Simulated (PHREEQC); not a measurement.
Predominance of Pb at 25 °C: total Pb 0.0004 mol/kgw, in an inert sodium salt; pH is set by adding NaOH or an inert acid, and the ionic strength runs from 0.012 to 0.54 mol/kgw over the map. No CO2 enters from the air. The second axis is log10 of total S(6) in mol/kgw; Pb is present as Pb, under 0.21 atm of O2. Only these solids could form: Litharge, Anglesite, Larnakite.  Each point names the form that holds most of the Pb.

Equilibrium calculation in PHREEQC: ion-association model, wateq4f.dat.

```
log total S(6) | pH from 1 to 9 in steps of 0.5
  -0.9 | A A A A A A A A A A A A C C C C C
 -1.23 | A A A A A A A A A A A A C C C C C
 -1.57 | A A A A A A A A A A A A C C C C C
  -1.9 | A A A A A A A A A A A C C C C C C
 -2.23 | A A A A A A A A A A A C C C C C C
 -2.57 | B A A A A A A A A A A C C C C C C
  -2.9 | B B A A A A A A A A A C C C C C C
 -3.23 | B B B A A A A A A A C C C C C C C
 -3.57 | B B B B B B B B B B C C C C C C C
  -3.9 | B B B B B B B B B B B C C C C C C
 -4.23 | B B B B B B B B B B B B B B C D D
 -4.57 | B B B B B B B B B B B B B B E D D
  -4.9 | B B B B B B B B B B B B B B D D D
```

Key: A = Anglesite (solid), B = Pb+2, C = Larnakite (solid), D = Pb3(OH)4+2, E = PbOH+.

Phases and species missing from the database can't appear, and slow reactions may keep a real system off this map.
